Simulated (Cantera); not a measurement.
A perfectly stirred reactor is fed with C₂H₆ : O₂ : N₂ = 0.0022 : 0.037 : 1 (molar parts), equivalence ratio 0.21, at 0.850 bar; it is held at 975 K, and followed from long to short residence time.

Model: GRI-Mech 3.0 (53 species, 325 reactions), integrated in Cantera.

x: mole fraction; the columns are a selection and need not sum to one.

```json
[
 {"τ (s)": "1.9", "x C₂H₆": "5.34e-5", "x O₂": "0.0295", "x HO₂": "8.37e-6", "x NO": "4.95e-12", "x CH₃": "1.19e-7", "x H": "6.18e-8"},
 {"τ (s)": "0.88", "x C₂H₆": "0.000103", "x O₂": "0.0303", "x HO₂": "1.18e-5", "x NO": "1.75e-12", "x CH₃": "1.60e-7", "x H": "8.98e-8"},
 {"τ (s)": "0.42", "x C₂H₆": "0.000219", "x O₂": "0.0316", "x HO₂": "1.60e-5", "x NO": "<1e-12", "x CH₃": "1.79e-7", "x H": "9.87e-8"},
 {"τ (s)": "0.20", "x C₂H₆": "0.000653", "x O₂": "0.0338", "x HO₂": "1.87e-5", "x NO": "<1e-12", "x CH₃": "1.08e-7", "x H": "5.28e-8"},
 {"τ (s)": "0.093", "x C₂H₆": "0.00212", "x O₂": "0.0356", "x HO₂": "1.38e-7", "x NO": "<1e-12", "x CH₃": "6.74e-9", "x H": "1.13e-11"},
 {"τ (s)": "0.044", "x C₂H₆": "0.00212", "x O₂": "0.0356", "x HO₂": "5.70e-8", "x NO": "<1e-12", "x CH₃": "7.56e-9", "x H": "6.09e-12"},
 {"τ (s)": "0.021", "x C₂H₆": "0.00212", "x O₂": "0.0356", "x HO₂": "2.25e-8", "x NO": "<1e-12", "x CH₃": "7.12e-9", "x H": "3.39e-12"},
 {"τ (s)": "0.0099", "x C₂H₆": "0.00212", "x O₂": "0.0356", "x HO₂": "(withheld)", "x NO": "<1e-12", "x CH₃": "(withheld)", "x H": "1.93e-12"},
 {"τ (s)": "0.0047", "x C₂H₆": "0.00212", "x O₂": "0.0356", "x HO₂": "2.47e-9", "x NO": "<1e-12", "x CH₃": "3.83e-9", "x H": "1.11e-12"},
 {"τ (s)": "0.0022", "x C₂H₆": "0.00212", "x O₂": "0.0356", "x HO₂": "6.67e-10", "x NO": "<1e-12", "x CH₃": "(withheld)", "x H": "<1e-12"}
]
```

Question: Fill in the missing entries.

Answer: 
- 0.0099, x HO₂: 7.90e-9
- 0.0099, x CH₃: 5.65e-9
- 0.0022, x CH₃: 2.24e-9
